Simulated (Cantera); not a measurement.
Charge: 1 mol Si, 8.4 mol CO, 2.1 mol NH3, held at 0.320 bar.

Equilibrium computed with Cantera from the NASA thermochemical tables; the gas is ideal and each condensed phase is pure. Candidate condensed phases: C, C6H6, C7H8, C8H18, H2O, Si, SiC, SiO2, Si2N2O, Si3N4; 151 gas species. Mutual solubility and eutectic melting of coexisting phases are not modelled. The tables hold silica as quartz up to 1696 K and as liquid above; real silica turns to tridymite and cristobalite and melts near 1996 K. Kinetics and transport are ignored.

x: gas mole fraction; n: condensed amount in mol.

| T (K) | x CO | x CO2 | x H2 | x H2O | x N2 | x SiO | x CH4 | n C(graphite) | n SiO2(α-quartz) | n SiO2(β-quartz) | n Si2N2O(s) | n SiC(s) |
|---|---|---|---|---|---|---|---|---|---|---|---|---|
| 823 | 0.140 | 0.299 | 0.250 | 0.148 | 0.145 | <1e-12 | 0.0187 | ___ | 1.00 | 0 | 0 | 0 |
| 973 | 0.488 | 0.0764 | 0.294 | 0.0285 | 0.110 | <1e-12 | 0.00355 | ___ | 0 | 1.00 | 0 | 0 |
| 1123 | 0.593 | 0.00680 | 0.295 | 0.00370 | 0.100 | <1e-12 | 0.000818 | 2.10 | 0 | 1.00 | 0 | 0 |
| 1273 | 0.602 | 0.000835 | 0.296 | 0.000680 | 0.0992 | 9.83e-10 | 0.000264 | 2.01 | 0 | 1.00 | 0 | 0 |
| 1423 | 0.604 | 0.000159 | 0.297 | 0.000177 | 0.0990 | 8.56e-7 | 0.000107 | 2.00 | 0 | 1.000 | 0 | 0 |
| 1573 | 0.677 | 5.27e-5 | 0.273 | 6.14e-5 | 0.0502 | 0.000178 | 4.36e-5 | ___ | 0 | 0.0583 | 0.470 | 0 |
| 1723 | 0.678 | 1.78e-5 | 0.270 | 2.49e-5 | 0.0484 | 0.00280 | 2.35e-5 | ___ | 0 | 0 | 0.484 | 0 |
| 1873 | 0.632 | 1.79e-5 | 0.251 | 2.92e-5 | 0.0803 | 0.0351 | 4.30e-6 | 0 | 0 | 0 | 0.0423 | 0.476 |
| 2023 | 0.626 | 7.35e-6 | 0.248 | 1.36e-5 | 0.0828 | 0.0401 | 3.09e-6 | 0 | 0 | 0 | 0 | 0.493 |

**Question.** Fill in the missing entries.

**Answer.** 
- 823, n C(graphite): 5.09
- 973, n C(graphite): 2.97
- 1573, n C(graphite): 0.587
- 1723, n C(graphite): 0.510
